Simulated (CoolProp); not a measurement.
A simple Rankine cycle with R1234ze(E): condensing at 315.15 K, boiler at 2.23 MPa, turbine inlet 419 K, turbine efficiency 0.6, pump efficiency 0.6, no recuperator. Each further row changes one setting.

Computed with CoolProp (reference Helmholtz-energy equation of state, Thol 2016).

```
case                             thermal efficiency (%)  net work (kJ/kg)  heat in (kJ/kg)  turbine exit temperature (K)  volume ratio over the turbine
-------------------------------  ----------------------  ----------------  ---------------  ----------------------------  -----------------------------
as stated                                           5.4              13.4              248                             …                           2.88
condensing temperature 307.15 K                     6.4              16.6                …                             …                           3.59
boiler pressure 1.56 MPa                            3.7              9.49                …                             …                           1.96
turbine efficiency 0.5                              4.4                 …              248                             …                           2.90
```

Problem. Some entries are withheld; supply them.

Solution. 
- as stated, turbine exit temperature (K): 392.5
- condensing temperature 307.15 K, heat in (kJ/kg): 259
- condensing temperature 307.15 K, turbine exit temperature (K): 387.8
- boiler pressure 1.56 MPa, heat in (kJ/kg): 255
- boiler pressure 1.56 MPa, turbine exit temperature (K): 403.2
- turbine efficiency 0.5, net work (kJ/kg): 10.8
- turbine efficiency 0.5, turbine exit temperature (K): 395.0
